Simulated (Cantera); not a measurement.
Input: 1 mol TiCl₄, 29 mol H₂, 280 mol N₂, held at 86.0 mbar.

Method: chemical equilibrium by Gibbs-energy minimisation in Cantera with the NASA 1993 tables (ideal gas, pure condensed phases). Candidate condensed phases: NH₄Cl, Ti, TiCl₂, TiCl₃, TiCl₄, TiN; 17 gas species. TiN: taken at fixed stoichiometry. The numbers say what is thermodynamically allowed, not how fast it happens. All values below are at 1848 K.

Base state: N₂ 0.900, H₂ 0.0867, HCl 0.0128, H 0.000532, Cl 5.96e-5 (mole fractions); condensed: TiN(s).

Q: What changes in the equilibrium state with this change: TiCl₄ replaced by Ti?

A: 
| species | before | after |
|---|---|---|
| N₂ | 0.900 | 0.906 |
| H₂ | 0.0867 | 0.0937 |
| H | 0.000532 | 0.000553 |
| HCl | 0.0128 | 0 |
| Cl | 5.96e-5 | 0 |
| TiN(s), mol | 0.995 | 1.00 |
